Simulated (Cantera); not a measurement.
Adiabatic ignition

An adiabatic, constant-volume homogeneous reactor starts with CH4 : O2 : N2 = 1.4 : 1.18 : 4.42 (molar parts), equivalence ratio 2.4, at 1075 K and 0.464 atm.

Model: GRI-Mech 3.0 (53 species, 325 reactions), integrated in Cantera.

| t (s) | T (K) | P (bar) | x CH4 | x O2 | x H2O2 | x CH2CO | x CH2O |
|---|---|---|---|---|---|---|---|
| 1.00e-6 | 1075 | 0.470 | 0.200 | 0.169 | <1e-12 | <1e-12 | <1e-12 |
| 3.05e-6 | 1075 | 0.470 | 0.200 | 0.169 | <1e-12 | <1e-12 | <1e-12 |
| 9.32e-6 | 1075 | 0.470 | 0.200 | 0.169 | <1e-12 | <1e-12 | <1e-12 |
| 2.85e-5 | 1075 | 0.470 | 0.200 | 0.169 | 3.49e-12 | <1e-12 | 3.58e-12 |
| 8.69e-5 | 1075 | 0.470 | 0.200 | 0.169 | 3.22e-11 | <1e-12 | 3.38e-11 |
| 0.000265 | 1075 | 0.470 | 0.200 | 0.169 | 2.92e-10 | <1e-12 | 3.22e-10 |
| 0.000809 | 1075 | 0.470 | 0.200 | 0.169 | 2.49e-9 | <1e-12 | 3.18e-9 |
| 0.00247 | 1075 | 0.470 | 0.200 | 0.169 | 1.79e-8 | <1e-12 | 3.56e-8 |
| 0.00754 | 1075 | 0.470 | 0.200 | 0.169 | 7.51e-8 | <1e-12 | 5.09e-7 |
| 0.0230 | 1075 | 0.470 | 0.200 | 0.169 | 8.87e-8 | 2.28e-12 | 5.40e-6 |
| 0.0703 | 1075 | 0.470 | 0.200 | 0.169 | 1.29e-7 | 7.88e-11 | 2.51e-5 |
| 0.215 | 1076 | 0.470 | 0.200 | 0.168 | 3.07e-7 | 2.26e-9 | 0.000103 |
| 0.655 | 1087 | 0.476 | 0.198 | 0.167 | 2.01e-6 | 3.54e-7 | 0.000645 |
| 2.00 | 2245 | 1.21 | 2.55e-10 | 3.67e-7 | 2.53e-10 | <1e-12 | 1.63e-8 |
x: mole fraction; the columns are a selection and need not sum to one.

```
Item                                                                   Value
---------------------------------  -----------------------------------------
time of steepest temperature rise                                    0.951 s
temperature at 2.00 s                                                 2245 K
equilibrium temperature                                               2245 K
x(CH4) at 2.00 s                   2.55e-10 (gas-phase equilibrium 2.91e-10)
x(O2) at 2.00 s                      3.67e-7 (gas-phase equilibrium 3.67e-7)
x(H2O2) at 2.00 s                  2.53e-10 (gas-phase equilibrium 2.53e-10)
```
